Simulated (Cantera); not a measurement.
A freely propagating, adiabatic, planar premixed flame of CH₄ : O₂ : N₂ : H₂O = 1 : 2.04 : 7.67 : 2.7 (molar parts), equivalence ratio 0.98, unburnt at 375 K and 3750 Torr; mixture-averaged transport, grid criteria slope 0.08 and curve 0.16, no radiation.

Model: GRI-Mech 3.0 (53 species, 325 reactions), integrated in Cantera. Burning velocities carry a grid error of a few per cent, more on coarse grids.

Task: Predict: laminar burning velocity; thermal thickness; peak x(H₂O₂); peak x(CH₂O).

Result: 
| Quantity | Value |
|---|---|
| laminar burning velocity | 7.06 cm/s |
| thermal thickness | 0.476 mm |
| peak x(H₂O₂) | 2.56e-5 |
| peak x(CH₂O) | 0.000815 |
